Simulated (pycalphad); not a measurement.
Phase fractions of Al-3.763Si-0.2363C (wt.%)

Source of the numbers: pycalphad with the COST 507 light-alloy database (1999); pressure 1 atm. The data set is of 1999 and partly superseded. Phase fractions are per mole of atoms.

```
T (K)  liquid  AL4C3  AL8SIC7    fcc  diamond (Si)  AL4SIC4
-----  ------  -----  -------  -----  ------------  -------
1850    1.000  trace        -      -             -        -
1770    0.993  0.007        -      -             -        -
1690    0.990  0.010        -      -             -        -
1610    0.989  0.011        -      -             -        -
1530    0.988  0.012        -      -             -        -
1450    0.988  0.012        -      -             -        -
1370    0.988  0.012        -      -             -        -
1290    0.988  0.012        -      -             -        -
1210    0.988  0.012        -      -             -        -
1130    0.988      -    0.012      -             -        -
1050    0.988      -    0.012      -             -        -
970     0.988      -    0.012      -             -        -
890     0.470      -    0.012  0.518             -        -
810         -      -        -  0.964         0.024    0.012
730         -      -        -  0.958         0.030    0.012
650         -      -    0.012  0.954         0.034        -
570         -      -    0.012  0.953         0.035        -
```

Database names, with the compositions (at.%) that they take in these runs: AL4C3: Al 57 C 43; AL8SIC7: Al 50 C 44 Si 6; AL4SIC4: Al 44 C 44 Si 11.
